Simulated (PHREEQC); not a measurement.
Part of a PHREEQC output (ion-association model, phreeqc.dat) (species under 1e-09 mol/kgw left out):

```
Initial solution 1.

-----------------------------Solution composition------------------------------

	Elements           Molality       Moles

	F                 1.000e-03   1.000e-03
	Na                1.180e-01   1.180e-01
	P                 5.900e-02   5.900e-02

----------------------------Description of solution----------------------------

                                       pH  =   8.540      Charge balance
                                       pe  =   4.000
    Specific Conductance (µS/cm,  25°C)  = 8233
                        Density (g/cm³)  =   1.00488
                               Volume (L)  =   1.00350
                        Activity of water  =   0.997
                 Ionic strength (mol/kgw)  =   1.684e-01
                       Mass of water (kg)  =   1.000e+00
                 Total alkalinity (eq/kg)  =   5.800e-02
                       Temperature (°C)  =  25.00
                  Electrical balance (eq)  =  -4.076e-16
 Percent error, 100*(Cat-|An|)/(Cat+|An|)  =  -0.00
                               Iterations  =   9
                                  Total H  = 1.110724e+02
                                  Total O  = 5.574222e+01

----------------------------Distribution of species----------------------------

                                               Log       Log       Log    mole V
   Species          Molality    Activity  Molality  Activity     Gamma  cm³/mol

   OH-             4.857e-06   3.501e-06    -5.314    -5.456    -0.142     -3.57
   H+              3.584e-09   2.883e-09    -8.446    -8.540    -0.095      0.00
   H2O             5.551e+01   9.970e-01     1.744    -0.001     0.000     18.07
F             1.000e-03
   F-              9.667e-04   6.968e-04    -3.015    -3.157    -0.142     -0.96
   NaF             3.331e-05   3.462e-05    -4.477    -4.461     0.017      7.26
   HF              2.898e-09   3.012e-09    -8.538    -8.521     0.017     12.50
Na            1.180e-01
   Na+             1.142e-01   8.636e-02    -0.942    -1.064    -0.121     -0.98
   NaHPO4-         3.806e-03   2.880e-03    -2.419    -2.541    -0.121     45.59
   NaF             3.331e-05   3.462e-05    -4.477    -4.461     0.017      7.26
P             5.900e-02
   HPO4-2          5.410e-02   1.710e-02    -1.267    -1.767    -0.500      8.14
   NaHPO4-         3.806e-03   2.880e-03    -2.419    -2.541    -0.121     45.59
   H2PO4-          1.050e-03   7.942e-04    -2.979    -3.100    -0.121     33.76
   PO4-3           4.478e-05   2.675e-06    -4.349    -5.573    -1.224    -20.19

------------------------------Saturation indices-------------------------------

  Phase               SI** log IAP   log K(298 K,   1 atm)

  H2(g)           -25.13    -28.23   -3.10  H2
  H2O(g)           -1.50     -0.00    1.50  H2O
  O2(g)           -33.03    -35.92   -2.89  O2

**For a gas, SI = log10(fugacity). Fugacity = pressure * phi / 1 atm.
  For ideal gases, phi = 1.
```

### Question
What share of the F does its main species hold, and what mean charge does dissolved F carry?

### Answer
F- holds 97 % of the F; over all its species the charge per F is -0.97.

Precipitation was switched off in this run. Rows of some solids may be left out of the saturation table. The pe isn't typed and stays at its default of 4, so the indices of metals, sulfur and redox gases mean little.
